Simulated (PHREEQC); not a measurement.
A PHREEQC input (ion-association model, phreeqc.dat):

```
SOLUTION 1
  temp 32
  units mg/kgw
  pH 6.08
  pe 2.8
  Na 1.18
  K 0.603
  Ca 0.408
  Mg 0.564
  Cl 1.55
  S(6) 1.55 as S
  Alkalinity 3.34 as HCO3
  Ba 0.372
  Si 0.00763 as SiO2
  Br 0.00891
END
USE solution 1
EQUILIBRIUM_PHASES 1
  Chalcedony 0 0
  CO2(g) -3.4 10
END
```

The run finishes without an error or a warning.

Its last state differs from that of the intended input:

```
quantity                    as run  intended
------------------------  --------  --------
ionic strength (mol/kgw)  0.000250  0.000187
MgSO4 (mol/kgw)            2.65e-7   9.09e-8
CaSO4 (mol/kgw)            7.82e-8   2.68e-8
BaSO4 (mol/kgw)            5.50e-8   1.90e-8
NaSO4- (mol/kgw)           1.20e-8   4.03e-9
SI of Barite (BaSO4)         -0.18     -0.64
```

**Question.** One thing in the input isn't as intended. What explains the difference?

**Answer.** This is not unique; one that fits is The fault: sulfate typed 'as S' though the number is for SO4. The line should read `as SO4` where the input has `as S`.
